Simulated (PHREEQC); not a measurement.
Part of a PHREEQC output (Pitzer model, pitzer.dat) (species under 1e-09 mol/kgw left out):

```
Initial solution 1.

-----------------------------Solution composition------------------------------

	Elements           Molality       Moles

	B                 5.600e-03   5.600e-03
	Cl                1.000e+00   1.000e+00
	Li                1.000e+00   1.000e+00
	Na                2.800e-03   2.800e-03
	Si                1.350e-05   1.350e-05

----------------------------Description of solution----------------------------

                                       pH  =   8.685      Charge balance
                                       pe  =   4.000
    Specific Conductance (µS/cm,  25°C)  = 72656
                        Density (g/cm³)  =   1.02095
                               Volume (L)  =   1.02145
                        Activity of water  =   0.964
                 Ionic strength (mol/kgw)  =   1.003e+00
                       Mass of water (kg)  =   1.000e+00
                 Total alkalinity (eq/kg)  =   2.800e-03
                       Temperature (°C)  =  25.00
                  Electrical balance (eq)  =   4.639e-15
 Percent error, 100*(Cat-|An|)/(Cat+|An|)  =   0.00
                               Iterations  =  14
                         Gamma iterations  =   4
                      Osmotic coefficient  =   1.01627
                         Density of water  =   0.99704
                                  Total H  = 1.110321e+02
                                  Total O  = 5.552586e+01

----------------------------Distribution of species----------------------------

                                                    MacInnes  MacInnes
                                MacInnes       Log       Log       Log    mole V
   Species          Molality    Activity  Molality  Activity     Gamma  cm³/mol

   OH-             1.254e-05   4.727e-06    -4.902    -5.325    -0.424     -2.10
   H+              1.986e-09   2.064e-09    -8.702    -8.685     0.017      0.00
   H2O             5.551e+01   9.639e-01     1.744    -0.016     0.000     18.07
B             5.600e-03
   B(OH)3          2.813e-03   3.372e-03    -2.551    -2.472     0.079     39.23
   B(OH)4-         2.783e-03   9.084e-04    -2.555    -3.042    -0.486     (0)
   B3O3(OH)4-      1.259e-06   5.929e-07    -5.900    -6.227    -0.327     (0)
   B4O5(OH)4-2     9.168e-08   2.490e-09    -7.038    -8.604    -1.566     (0)
Cl            1.000e+00
   Cl-             1.000e+00   6.042e-01    -0.000    -0.219    -0.219     18.95
Li            1.000e+00
   Li+             1.000e+00   9.928e-01    -0.000    -0.003    -0.003     -0.57
Na            2.800e-03
   Na+             2.800e-03   2.348e-03    -2.553    -2.629    -0.077     -0.31
Si            1.350e-05
   H4SiO4          1.079e-05   1.409e-05    -4.967    -4.851     0.116     52.08
   H3SiO4-         2.708e-06   1.007e-06    -5.567    -5.997    -0.430     28.89
   H2SiO4-2        1.415e-09   3.318e-11    -8.849   -10.479    -1.630     (0)

------------------------------Saturation indices-------------------------------

  Phase               SI** log IAP   log K(298 K,   1 atm)

  Borax           -10.32      2.14   12.46  Na2(B4O5(OH)4):8H2O
  Boric_acid,s     -2.44     -2.47   -0.03  B(OH)3
  Chalcedony       -1.27     -4.82   -3.55  SiO2
  H2O(g)           -1.52     -0.02    1.50  H2O
  Halite           -4.43     -2.85    1.58  NaCl
  NaB5O8:5H2O     -12.17     -6.27    5.89  NaB5O8:5H2O
  NaBO2:4H2O       -6.03      3.54    9.57  NaBO2:4H2O
  Quartz           -0.84     -4.82   -3.98  SiO2
  SiO2(a)          -2.16     -4.82   -2.66  SiO2

**For a gas, SI = log10(fugacity). Fugacity = pressure * phi / 1 atm.
  For ideal gases, phi = 1.
```

### Question
What share of the B does its main species hold, and what mean charge does dissolved B carry?

### Answer
B(OH)3 holds 50 % of the B; over all its species the charge per B is -0.50.

No solid was allowed to form. Complexes and solids missing from the database can't appear. In brines, pH and single-ion activities rest on the MacInnes convention. Rows of some solids may be left out of the saturation table. The pe isn't typed and stays at its default of 4, so the indices of metals, sulfur and redox gases mean little.
